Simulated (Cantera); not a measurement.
Standard-state values (1 bar) from the NASA 1993 polynomials, evaluated with Cantera. Values are per mole of reaction as written; species without (g) are pure solids or liquids, kept so even where they would boil at 1 bar.

NH3(g) + 2 HgO = 2 Hg(g) + NO2(g) + 3 H(g)

| T (K) | ΔH° (kJ) | ΔS° (J/K) | ΔG° (kJ) | log10 K |
|---|---|---|---|---|
| 300 | 1038.5 | 601.0 | 858.2 | -149.42 |
| 350 | 1039.2 | 603.4 | 828.1 | -123.58 |
| 450 | 1040.2 | 605.7 | 767.6 | -89.10 |
| 550 | … | … | … | … |
| 650 | 1040.1 | 605.7 | 646.4 | -51.94 |
| 750 | … | … | … | … |
| 850 | 1038.1 | 603.1 | 525.5 | -32.29 |
| 950 | 1036.6 | 601.4 | 465.2 | -25.58 |

Task: Some entries are withheld; supply them.

Result: 
- 550, ΔH° (kJ): 1040.4
- 550, ΔS° (J/K): 606.3
- 550, ΔG° (kJ): 707.0
- 550, log10 K: -67.14
- 750, ΔH° (kJ): 1039.3
- 750, ΔS° (J/K): 604.6
- 750, ΔG° (kJ): 585.8
- 750, log10 K: -40.80
